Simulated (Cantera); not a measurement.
A Cantera script and its output.

```python
import numpy as np
import cantera as ct

gas = ct.Solution("gri30.yaml")
gas.TPX = 450, 110000, {'C2H6': 1, 'O2': 1.94, 'N2': 8.17, 'H2': 0.02}
inlet = ct.Reservoir(gas, clone=True)
gas.equilibrate("HP")  # start burning
reactor = ct.IdealGasConstPressureReactor(gas, energy="on", clone=False)
exhaust = ct.Reservoir(gas, clone=True)
tau = [0.075, 0.039, 0.02, 0.01, 0.0053, 0.0027, 0.0014, 0.00072, 0.00037, 0.00019, 9.8e-05, 5.1e-05][0]
for a, b in ((inlet, reactor), (reactor, exhaust)):
    ct.MassFlowController(a, b, mdot=lambda t: reactor.mass / tau)
net = ct.ReactorNet([reactor])
show = ['C2H6', 'O2', 'C2H4', 'CH2O', 'CH4']

rows = []
print(f"{'tau/s':>10s}{'T/K':>9s}" + "".join(f"{s:>11s}" for s in show))
for tau in [0.075, 0.039, 0.02, 0.01, 0.0053, 0.0027, 0.0014, 0.00072, 0.00037, 0.00019, 9.8e-05, 5.1e-05]:
    net.initial_time = 0.0
    net.advance(30 * tau)
    before = gas.X
    net.advance(40 * tau)
    drift = np.max(np.abs(gas.X - before) / (gas.X + 1e-9))
    rows.append([gas.T, *gas[show].X, drift])
    print(f"{tau:10.3e}{gas.T:9.1f}" + "".join(f"{x:11.3e}" for x in gas[show].X))
```

Output:

```
     tau/s      T/K       C2H6         O2       C2H4       CH2O        CH4
 7.500e-02   1807.4  1.859e-05  6.431e-04  1.082e-04  6.482e-06  4.919e-03
 3.900e-02   1805.1  3.120e-05  9.984e-04  1.619e-04  9.599e-06  5.102e-03
 2.000e-02   1799.6  5.277e-05  1.547e-03  2.450e-04  1.430e-05  5.219e-03
 1.000e-02   1789.6  9.183e-05  2.441e-03  3.821e-04  2.182e-05  5.356e-03
 5.300e-03   1774.6  1.570e-04  3.776e-03  5.921e-04  3.290e-05  5.601e-03
 2.700e-03   1746.9  2.992e-04  6.319e-03  1.014e-03  5.389e-05  6.169e-03
 1.400e-03   1688.2  6.995e-04  1.202e-02  2.098e-03  1.041e-04  7.575e-03
 7.200e-04    450.0  8.985e-02  1.743e-01 -1.154e-16 -1.394e-17 -7.434e-17
 3.700e-04    450.0  8.985e-02  1.743e-01 -5.320e-20 -6.430e-21 -3.428e-20
 1.900e-04    450.0  8.985e-02  1.743e-01 -3.360e-21 -4.062e-22 -2.166e-21
 9.800e-05    450.0  8.985e-02  1.743e-01 -2.123e-22 -2.566e-23 -1.368e-22
 5.100e-05    450.0  8.985e-02  1.743e-01 -1.341e-23 -1.621e-24 -8.641e-24
```

Detailed kinetics in Cantera: GRI-Mech 3.0 (53 species, 325 reactions).
